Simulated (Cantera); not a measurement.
**Dilute partial oxidation**

An isothermal, constant-pressure homogeneous reactor starts with 1.05 % C2H6, 3.16 % O2, 95.8 % N2, equivalence ratio 1.2, at 1575 K and 750 Torr.

Model: GRI-Mech 3.0 (53 species, 325 reactions), integrated in Cantera. The temperature is held fixed by assumption; the heat of reaction is taken as removed at once.

```tsv
t (s)	x C2H6	x O2	x H2O	x CH2CO	x C2H4
1.00e-5	0.0103	0.0316	1.09e-5	9.06e-9	4.26e-5
2.39e-5	0.00930	0.0314	0.000212	2.51e-6	0.000659
5.72e-5	0.00479	0.0295	0.00205	0.000148	0.00374
0.000137	1.93e-5	0.0166	0.0129	0.000430	0.00117
0.000327	<1e-12	0.00369	0.0224	<1e-12	<1e-12
0.000782	<1e-12	0.00180	0.0237	<1e-12	<1e-12
0.00187	<1e-12	0.000688	0.0256	<1e-12	<1e-12
0.00447	<1e-12	0.000161	0.0266	<1e-12	<1e-12
0.0107	<1e-12	2.50e-5	0.0270	<1e-12	<1e-12
0.0256	<1e-12	3.41e-6	0.0271	<1e-12	<1e-12
0.0612	<1e-12	4.66e-7	0.0272	<1e-12	<1e-12
0.146	<1e-12	6.47e-8	0.0272	<1e-12	<1e-12
0.350	<1e-12	9.99e-9	0.0272	<1e-12	<1e-12
0.836	<1e-12	2.37e-9	0.0272	<1e-12	<1e-12
2.00	<1e-12	1.37e-9	0.0272	<1e-12	<1e-12
```
x: mole fraction; the columns are a selection and need not sum to one.

Equilibrium at this temperature and pressure: C2H6 <1e-12, O2 1.08e-9, H2O 0.0272, CH2CO <1e-12, C2H4 <1e-12 (gas phase only).
